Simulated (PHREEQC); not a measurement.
Part of a PHREEQC output (ion-association model, wateq4f.dat) (species under 1e-09 mol/kgw left out):

```
Initial solution 1.

-----------------------------Solution composition------------------------------

	Elements           Molality       Moles

	Ca                7.200e-04   7.200e-04
	Cl                1.440e-03   1.440e-03
	S(6)              3.700e-03   3.700e-03
	Se(6)             7.900e-04   7.900e-04

----------------------------Description of solution----------------------------

                                       pH  =   2.153      Charge balance
                                       pe  =   4.000
                        Activity of water  =   1.000
                 Ionic strength (mol/kgw)  =   1.269e-02
                       Mass of water (kg)  =   1.000e+00
                 Total alkalinity (eq/kg)  =  -8.980e-03
                       Temperature (°C)  =  20.00
                  Electrical balance (eq)  =   8.370e-16
 Percent error, 100*(Cat-|An|)/(Cat+|An|)  =   0.00
                               Iterations  =  10
                                  Total H  = 1.110214e+02
                                  Total O  = 5.552418e+01

----------------------------Distribution of species----------------------------

                                               Log       Log       Log    mole V
   Species          Molality    Activity  Molality  Activity     Gamma  cm³/mol

   H+              7.750e-03   7.023e-03    -2.111    -2.153    -0.043      0.00
   H2O             5.551e+01   9.998e-01     1.744    -0.000     0.000     18.05
Ca            7.200e-04
   Ca+2            5.983e-04   3.860e-04    -3.223    -3.413    -0.190     (0)
   CaSO4           1.167e-04   1.170e-04    -3.933    -3.932     0.001     (0)
   CaHSO4+         5.082e-06   4.537e-06    -5.294    -5.343    -0.049     (0)
Cl            1.440e-03
   Cl-             1.440e-03   1.283e-03    -2.842    -2.892    -0.050     (0)
S(6)          3.700e-03
   SO4-2           2.484e-03   1.593e-03    -2.605    -2.798    -0.193     (0)
   HSO4-           1.094e-03   9.777e-04    -2.961    -3.010    -0.049     (0)
   CaSO4           1.167e-04   1.170e-04    -3.933    -3.932     0.001     (0)
   CaHSO4+         5.082e-06   4.537e-06    -5.294    -5.343    -0.049     (0)
Se(6)         7.900e-04
   SeO4-2          6.593e-04   4.187e-04    -3.181    -3.378    -0.197     (0)
   HSeO4-          1.307e-04   1.167e-04    -3.884    -3.933    -0.049     (0)

------------------------------Saturation indices-------------------------------

  Phase               SI** log IAP   log K(293 K,   1 atm)

  Gypsum           -1.63     -6.21   -4.58  CaSO4:2H2O
  H2(g)           -12.31    -15.43   -3.13  H2
  H2O(g)           -1.64     -0.00    1.64  H2O
  O2(g)           -60.30    -63.15   -2.85  O2
  Portlandite     -22.29      0.89   23.19  Ca(OH)2

**For a gas, SI = log10(fugacity). Fugacity = pressure * phi / 1 atm.
  For ideal gases, phi = 1.
```

Task: What share of the S does its main species hold, and what mean charge does dissolved S carry?

Result: SO4-2 holds 67 % of the S; over all its species the charge per S is -1.64.

Precipitation was switched off in this run. Rows of some solids may be left out of the saturation table. The pe isn't typed and stays at its default of 4, so the indices of metals, sulfur and redox gases mean little.
